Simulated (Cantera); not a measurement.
A perfectly stirred reactor is fed with 0.249 % C2H6, 0.348 % O2, 99.4 % N2, equivalence ratio 2.5, at 0.523 atm; it is held at 1125 K, and followed from long to short residence time.

Model: GRI-Mech 3.0 (53 species, 325 reactions), integrated in Cantera.

Predict: x(C2H6) at τ = 0.330 s; x(O2) at τ = 0.330 s; x(HCO) at τ = 0.330 s; x(N2O) at τ = 0.330 s; x(H2) at τ = 0.330 s; x(C2H6) at τ = 22.0 ms; x(O2) at τ = 22.0 ms; x(HCO) at τ = 22.0 ms; x(H2) at τ = 22.0 ms.


| Property | Result |
|---|---|
| x(C2H6) at τ = 0.330 s | 0.000187 |
| x(O2) at τ = 0.330 s | 0.00119 |
| x(HCO) at τ = 0.330 s | 6.87e-9 |
| x(N2O) at τ = 0.330 s | 1.49e-9 |
| x(H2) at τ = 0.330 s | 0.00282 |
| x(C2H6) at τ = 22.0 ms | 0.00126 |
| x(O2) at τ = 22.0 ms | 0.00307 |
| x(HCO) at τ = 22.0 ms | 1.49e-8 |
| x(H2) at τ = 22.0 ms | 0.00106 |
